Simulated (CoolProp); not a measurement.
The fluid at 438.48 K and 0.415 MPa flows at 4.3 m/s in a round tube of 20 mm bore and 0.25 µm roughness, fully developed (64/Re and Nu = 3.66 if laminar; Colebrook and Gnielinski if turbulent). The same conditions are run with several fluids, on thermodynamics alone (safety and materials aside).

Computed with CoolProp (reference Helmholtz-energy equation of state of each fluid (methane: Setzmann 1991; propane: Lemmon 2009; isobutane: Bücker 2006; CHF3 (R23): Penoncello 2003; methanol: de Reuck 1993)).

```
fluid       Reynolds number  Darcy friction factor  pressure drop (Pa/m)  heat-transfer coefficient (W/(m² K))  mass flow (kg/h)
----------  ---------------  ---------------------  --------------------  ------------------------------------  ----------------
methane               10200                 0.0307                  26.0                                  86.2              8.89
propane               37200                 0.0224                  52.9                                   158              24.9
isobutane             54100                 0.0206                  65.0                                   197              33.2
CHF3 (R23)            32700                 0.0231                  85.6                                  93.2              39.1
methanol              23000                 0.0251                  43.8                                  99.2              18.4
```

Transport values come from each fluid's own correlations.
